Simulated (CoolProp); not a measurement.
CHF3 (R23) at 293.14 K and 10.8 MPa is throttled through a valve to 3.02 MPa with no heat exchange. Each further row changes one setting.

Computed with CoolProp (reference Helmholtz-energy equation of state, Penoncello 2003).

```tsv
case	temperature change (K)	final phase	final density (kg/m³)
as stated	-12.8	___	___
outlet pressure 0.906 MPa	___	___	91.3
outlet pressure 3.93 MPa	-6.1	liquid	___
```

Task: Complete the blanks.

Result: 
- as stated, final phase: two-phase, vapour fraction 0.101
- as stated, final density (kg/m³): 631
- outlet pressure 0.906 MPa, temperature change (K): -53.1
- outlet pressure 0.906 MPa, final phase: two-phase, vapour fraction 0.403
- outlet pressure 3.93 MPa, final density (kg/m³): 921
